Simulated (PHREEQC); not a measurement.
**Brackish or sea water**

A made-up water analysis in mg/kgw, 20 °C, pH 6.64:

```json
[
 {"constituent": "Na", "mg/kgw": "2350"},
 {"constituent": "K", "mg/kgw": "15.6"},
 {"constituent": "Ca", "mg/kgw": "19.3"},
 {"constituent": "Mg", "mg/kgw": "168"},
 {"constituent": "Cl", "mg/kgw": "3600"},
 {"constituent": "S(6) as SO4", "mg/kgw": "979"},
 {"constituent": "Alkalinity as HCO3", "mg/kgw": "3.04"},
 {"constituent": "Sr", "mg/kgw": "6.84"},
 {"constituent": "Br", "mg/kgw": "37.7"},
 {"constituent": "B", "mg/kgw": "0.99"}
]
```

Cl is adjusted to close the charge balance.
Valence states are taken as typed.

Computed with PHREEQC (Pitzer model, pitzer.dat).

Each row changes one thing in this solution. No solid was allowed to form.

| case | CO2 (mol/kgw) | B(OH)4- (mol/kgw) | HSO4- (mol/kgw) | CO3-2 (mol/kgw) | MgB(OH)4+ (mol/kgw) | MgCO3 (mol/kgw) | SI of Celestite (SrSO4) | SI of Gypsum (CaSO4:2H2O) |
|---|---|---|---|---|---|---|---|---|
| as made | 2.19e-5 | 3.32e-7 | 6.74e-8 | 2.66e-8 | 1.74e-8 | 1.33e-8 | -0.56 | -1.81 |
| Ca from 19.3 to 9.65 mg/kgw | 2.20e-5 | 3.31e-7 | 6.77e-8 | 2.65e-8 | 1.74e-8 | 1.33e-8 | -0.56 | -2.11 |
| B from 0.99 to 2.97 mg/kgw | 2.16e-5 | 9.95e-7 | 6.74e-8 | 2.63e-8 | 5.22e-8 | 1.31e-8 | -0.56 | -1.81 |
| pH from 6.64 to 6.14 at the same alkalinity | 7.09e-5 | 1.05e-7 | 2.13e-7 | 8.61e-9 | 5.52e-9 | 4.30e-9 | -0.56 | -1.81 |
| pH from 6.64 to 7.14 at the same alkalinity | 6.76e-6 | 1.04e-6 | 2.13e-8 | 8.20e-8 | 5.46e-8 | 4.10e-8 | -0.56 | -1.81 |
| temperature from 20 to 30 °C at the same typed pH | 1.91e-5 | 3.33e-7 | 8.82e-8 | 3.26e-8 | 1.71e-8 | 1.80e-8 | -0.52 | -1.83 |
